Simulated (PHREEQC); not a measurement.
A solution holds 5.7 mol/kgw LiCl, 0.035 mol/kgw MgSO4 and 0.081 mol/kgw NaCl, at 25 °C. Closed to the air; pH follows from the charge balance.

Computed with PHREEQC (Pitzer model, pitzer.dat).

Question: Give the saturation index SI = log(IAP/K) of Mirabilite (Na2SO4:10H2O), Halite (NaCl), Bischofite (MgCl2:6H2O), Hexahydrite (MgSO4:6H2O), Kieserite (MgSO4:H2O), Brucite (Mg(OH)2), before anything precipitates. Which could form?

Answer: Mirabilite -5.15; Halite -1.51; Bischofite -4.59; Hexahydrite -3.36; Kieserite -3.87; Brucite -5.87. All of them are undersaturated.
